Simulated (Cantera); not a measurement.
Standard-state values (1 bar) from the NASA 1993 polynomials, evaluated with Cantera. Values are per mole of reaction as written; species without (g) are pure solids or liquids, kept so even where they would boil at 1 bar.

3 ZrO2(g) → 3 Zr + 2 O3(g)

```csv
T (K),ΔH° (kJ),ΔS° (J/K),ΔG° (kJ),log10 K
300,…,…,…,…
625,1148.3,-213.0,1281.4,-107.09
650,1148.9,-212.0,1286.7,-103.40
675,…,…,…,…
700,1150.2,-210.2,1297.3,-96.80
725,1150.8,-209.3,1302.5,-93.84
```

**Question.** What belongs in the gaps?

**Answer.** 
- 300, ΔH° (kJ): 1142.2
- 300, ΔS° (J/K): -226.5
- 300, ΔG° (kJ): 1210.2
- 300, log10 K: -210.70
- 675, ΔH° (kJ): 1149.5
- 675, ΔS° (J/K): -211.1
- 675, ΔG° (kJ): 1292.0
- 675, log10 K: -99.98
